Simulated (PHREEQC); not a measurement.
Part of a PHREEQC output (ion-association model, wateq4f.dat) (species under 1e-09 mol/kgw left out):

```
Initial solution 1.

-----------------------------Solution composition------------------------------

	Elements           Molality       Moles

	Al                5.000e-04   5.000e-04
	Ni                3.500e-03   3.500e-03
	S(6)              3.725e-02   3.725e-02

----------------------------Description of solution----------------------------

                                       pH  =   1.435      Charge balance
                                       pe  =   4.000
                        Activity of water  =   0.999
                 Ionic strength (mol/kgw)  =   6.473e-02
                       Mass of water (kg)  =   1.000e+00
                 Total alkalinity (eq/kg)  =  -6.600e-02
                       Temperature (°C)  =  20.00
                  Electrical balance (eq)  =   2.429e-17
 Percent error, 100*(Cat-|An|)/(Cat+|An|)  =   0.00
                               Iterations  =  14
                                  Total H  = 1.110784e+02
                                  Total O  = 5.565522e+01

----------------------------Distribution of species----------------------------

                                               Log       Log       Log    mole V
   Species          Molality    Activity  Molality  Activity     Gamma  cm³/mol

   H+              4.346e-02   3.670e-02    -1.362    -1.435    -0.074      0.00
   H2O             5.551e+01   9.986e-01     1.744    -0.001     0.000     18.05
Al            5.000e-04
   AlSO4+          3.568e-04   2.876e-04    -3.448    -3.541    -0.094     (0)
   Al+3            7.867e-05   1.715e-05    -4.104    -4.766    -0.662     (0)
   Al(SO4)2-       6.243e-05   5.033e-05    -4.205    -4.298    -0.094     (0)
   AlHSO4+2        2.111e-06   8.984e-07    -5.676    -6.047    -0.371     (0)
   AlOH+2          7.554e-09   3.336e-09    -8.122    -8.477    -0.355     (0)
Ni            3.500e-03
   Ni+2            2.424e-03   1.032e-03    -2.615    -2.986    -0.371     (0)
   NiSO4           1.075e-03   1.091e-03    -2.969    -2.962     0.006     (0)
   Ni(SO4)2-2      8.149e-07   3.468e-07    -6.089    -6.460    -0.371     (0)
S(6)          3.725e-02
   HSO4-           2.253e-02   1.817e-02    -1.647    -1.741    -0.094     (0)
   SO4-2           1.316e-02   5.666e-03    -1.881    -2.247    -0.366     (0)
   NiSO4           1.075e-03   1.091e-03    -2.969    -2.962     0.006     (0)
   AlSO4+          3.568e-04   2.876e-04    -3.448    -3.541    -0.094     (0)
   Al(SO4)2-       6.243e-05   5.033e-05    -4.205    -4.298    -0.094     (0)
   AlHSO4+2        2.111e-06   8.984e-07    -5.676    -6.047    -0.371     (0)
   Ni(SO4)2-2      8.149e-07   3.468e-07    -6.089    -6.460    -0.371     (0)

------------------------------Saturation indices-------------------------------

  Phase               SI** log IAP   log K(293 K,   1 atm)

  Al(OH)3(a)      -11.59     -0.46   11.13  Al(OH)3
  Basaluminite    -29.66     -6.96   22.70  Al4(OH)10SO4
  Boehmite         -9.40     -0.46    8.94  AlOOH
  Bunsenite       -12.87     -0.12   12.75  NiO
  Diaspore         -7.65     -0.46    7.19  AlOOH
  Gibbsite         -8.86     -0.46    8.40  Al(OH)3
  H2(g)           -10.87    -14.00   -3.13  H2
  H2O(g)           -1.64     -0.00    1.64  H2O
  Jurbanite        -2.35     -5.58   -3.23  AlOHSO4
  Morenosite       -2.84     -5.24   -2.40  NiSO4:7H2O
  Ni(OH)2         -10.54     -0.12   10.42  Ni(OH)2
  Ni4(OH)6SO4     -37.58     -5.58   32.00  Ni4(OH)6SO4
  O2(g)           -63.17    -66.02   -2.85  O2
  Retgersite       -3.18     -5.24   -2.05  NiSO4:6H2O

**For a gas, SI = log10(fugacity). Fugacity = pressure * phi / 1 atm.
  For ideal gases, phi = 1.
```

Q: What share of the S does its main species hold, and what mean charge does dissolved S carry?

A: HSO4- holds 60 % of the S; over all its species the charge per S is -1.30.

Precipitation was switched off in this run. Complexes and solids missing from the database can't appear. Rows of some solids may be left out of the saturation table. The pe isn't typed and stays at its default of 4, so the indices of metals, sulfur and redox gases mean little.
